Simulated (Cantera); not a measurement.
A closed system holds: 1 mol Fe, 8.8 mol CO, 18 mol NH3, held at 32.0 Pa.

These are equilibrium values from Cantera (NASA tables, ideal gas, pure condensed phases), not measurements of a reactor. Candidate condensed phases: C, C6H6, C7H8, C8H18, Fe, Fe(CO)5, FeO, Fe(OH)2, Fe(OH)3, Fe2O3, Fe3O4, H2O; 140 gas species. Condensed phases not in the tables: cementite and carbon dissolved in iron. Equilibrium is a limit: real reactors are often held back by kinetics, nucleation or transport.

x: gas mole fraction; n: condensed amount in mol.

```csv
T (K),x H2,x N2,x CO,x H,x Fe,n C(graphite),n Fe(α),n Fe(γ),n Fe(δ)
800,0.603,0.201,0.194,1.26e-10,<1e-12,0.0850,1.00,0,0
900,0.603,0.201,0.196,___,<1e-12,___,1.00,0,0
1000,0.603,0.201,0.196,9.85e-8,4.65e-11,0,1.00,0,0
1100,0.603,0.201,0.196,1.12e-6,3.94e-9,0,1.00,0,0
1200,0.603,0.201,0.196,___,___,0,0,1.000,0
1300,0.603,0.201,0.196,4.80e-5,3.41e-6,0,0,1.000,0
1400,0.602,0.201,0.196,0.000211,4.79e-5,0,0,0.998,0
1500,0.602,0.201,0.196,0.000763,0.000469,0,0,0.979,0
1600,0.599,0.200,0.196,0.00235,0.00343,0,0,0.846,0
1700,0.586,0.196,0.192,0.00630,0.0197,0,0,0,0.0984
1800,0.577,0.195,0.191,0.0152,0.0217,0,0,0,0
1900,0.563,0.193,0.189,0.0333,0.0215,0,0,0,0
2000,0.537,0.190,0.186,0.0666,0.0211,0,0,0,0
```

### Question
Some entries are withheld; supply them.

### Answer

- 900, x H: 5.07e-9
- 900, n C(graphite): 0.00556
- 1200, x H: 8.56e-6
- 1200, x Fe: 1.55e-7
